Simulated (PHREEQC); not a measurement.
Part of a PHREEQC output (ion-association model, wateq4f.dat) (species under 1e-09 mol/kgw left out):

```
Initial solution 1.

-----------------------------Solution composition------------------------------

	Elements           Molality       Moles

	C(4)              1.900e-02   1.900e-02
	Fe(3)             9.900e-04   9.900e-04
	N(5)              2.970e-03   2.970e-03
	S(6)              2.600e-01   2.600e-01

----------------------------Description of solution----------------------------

                                       pH  =   0.638      Charge balance
                                       pe  =   4.000
                        Activity of water  =   0.990
                 Ionic strength (mol/kgw)  =   3.314e-01
                       Mass of water (kg)  =   1.000e+00
                 Total alkalinity (eq/kg)  =  -5.220e-01
                       Total CO2 (mol/kg)  =   1.900e-02
                       Temperature (°C)  =  16.00
                  Electrical balance (eq)  =   8.303e-14
 Percent error, 100*(Cat-|An|)/(Cat+|An|)  =   0.00
                               Iterations  =  14
                                  Total H  = 1.115324e+02
                                  Total O  = 5.659313e+01

----------------------------Distribution of species----------------------------

                                               Log       Log       Log    mole V
   Species          Molality    Activity  Molality  Activity     Gamma  cm³/mol

   H+              2.948e-01   2.303e-01    -0.530    -0.638    -0.107      0.00
   H2O             5.551e+01   9.902e-01     1.744    -0.004     0.000     18.04
C(4)          1.900e-02
   CO2             1.900e-02   2.051e-02    -1.721    -1.688     0.033     (0)
   HCO3-           4.764e-08   3.424e-08    -7.322    -7.465    -0.143     (0)
Fe(3)         9.900e-04
   FeHSO4+2        5.418e-04   1.583e-04    -3.266    -3.801    -0.535     (0)
   FeSO4+          3.558e-04   2.524e-04    -3.449    -3.598    -0.149     (0)
   Fe(SO4)2-       6.122e-05   4.501e-05    -4.213    -4.347    -0.134     (0)
   Fe+3            3.095e-05   3.346e-06    -4.509    -5.475    -0.966     (0)
   FeOH+2          2.122e-07   5.379e-08    -6.673    -7.269    -0.596     (0)
N(5)          2.970e-03
   NO3-            2.970e-03   1.940e-03    -2.527    -2.712    -0.185     (0)
S(6)          2.600e-01
   HSO4-           2.246e-01   1.566e-01    -0.649    -0.805    -0.157     (0)
   SO4-2           3.436e-02   8.450e-03    -1.464    -2.073    -0.609     (0)
   FeHSO4+2        5.418e-04   1.583e-04    -3.266    -3.801    -0.535     (0)
   FeSO4+          3.558e-04   2.524e-04    -3.449    -3.598    -0.149     (0)
   Fe(SO4)2-       6.122e-05   4.501e-05    -4.213    -4.347    -0.134     (0)

------------------------------Saturation indices-------------------------------

  Phase               SI** log IAP   log K(289 K,   1 atm)

  CO2(g)           -0.33     -1.69   -1.35  CO2
  Fe(OH)3(a)       -8.47     -3.58    4.89  Fe(OH)3
  Goethite         -2.90     -3.57   -0.67  FeOOH
  H2(g)            -9.28    -12.39   -3.11  H2
  H2O(g)           -1.75     -0.00    1.75  H2O
  Hematite         -3.83     -7.14   -3.30  Fe2O3
  JarositeH       -13.28    -17.41   -4.13  (H3O)Fe3(SO4)2(OH)6
  Maghemite       -13.52     -7.14    6.39  Fe2O3
  O2(g)           -67.79    -70.61   -2.82  O2

**For a gas, SI = log10(fugacity). Fugacity = pressure * phi / 1 atm.
  For ideal gases, phi = 1.
```

### Question
What share of the Fe does its main species hold, and what mean charge does dissolved Fe carry?

### Answer
FeHSO4+2 holds 55 % of the Fe; over all its species the charge per Fe is 1.49.

This is a speciation only: nothing precipitates in the calculation. Rows of some solids may be left out of the saturation table. The pe isn't typed and stays at its default of 4, so the indices of metals, sulfur and redox gases mean little. Solids whose constants lack an enthalpy keep their 25 °C log K in the table.
